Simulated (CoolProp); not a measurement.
A single-stage vapour-compression cycle with the fluid: evaporating at 246.15 K (dew point), condensing at 313.15 K (bubble point), superheat 5 K, subcooling 0 K, compressor efficiency 0.6, no pressure losses. The same conditions are run with several fluids, on thermodynamics alone (safety and materials aside).

Values from CoolProp's reference Helmholtz-energy equation of state of each fluid (R125: Lemmon 2005; hydrogen sulfide: Lemmon 2006; 1-butene: Lemmon 2005; R1233zd(E): Akasaka 2022; R21: Platzer 1990; c-C4F8 (RC318): Platzer 1990). The equations of Platzer and Polt are older, rougher fits.

```
fluid             cooling COP  pressure ratio  discharge temperature (K)  refrigerating effect (kJ/kg)  volumetric capacity (kJ/m³)
----------------  -----------  --------------  -------------------------  ----------------------------  ---------------------------
R125                     1.22               ?                          ?                          68.4                         1100
hydrogen sulfide         1.58            6.72                          ?                           365                         2700
1-butene                 1.67               ?                      360.9                           268                          308
R1233zd(E)               1.69            17.0                      361.0                             ?                            ?
R21                      1.76            14.9                      427.2                           191                            ?
c-C4F8 (RC318)           1.28            12.7                          ?                          55.8                          211
```

Question: Fill in the missing entries.

Answer: 
- R125, pressure ratio: 7.80
- R125, discharge temperature (K): 341.0
- hydrogen sulfide, discharge temperature (K): 483.0
- 1-butene, pressure ratio: 10.9
- R1233zd(E), refrigerating effect (kJ/kg): 141
- R1233zd(E), volumetric capacity (kJ/m³): 113
- R21, volumetric capacity (kJ/m³): 189
- c-C4F8 (RC318), discharge temperature (K): 316.0
